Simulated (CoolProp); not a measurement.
The fluid at 317.83 K and 0.322 MPa is throttled through a valve to 0.0267 MPa with no heat exchange. The same conditions are run with several fluids, on thermodynamics alone (safety and materials aside).

Model: reference Helmholtz-energy equation of state of each fluid (R1234yf: Lemmon 2022; nitrous oxide: Lemmon 2006; R1123: Akasaka 2020; oxygen: Schmidt 1985; chloromethane (R40): Thol 2014), in CoolProp.

**Question.** Rank R1234yf, nitrous oxide, R1123, oxygen, chloromethane (R40) by temperature change (K), highest first.

**Answer.** oxygen (-0.7), nitrous oxide (-2.8), R1123 (-3.3), R1234yf (-4.6), chloromethane (R40) (-9.2)

| fluid | final density (kg/m³) |
|---|---|
| R1234yf | 1.17 |
| nitrous oxide | 0.449 |
| R1123 | 0.840 |
| oxygen | 0.324 |
| chloromethane (R40) | 0.527 |

Above 300 K oxygen's equation is extrapolated.
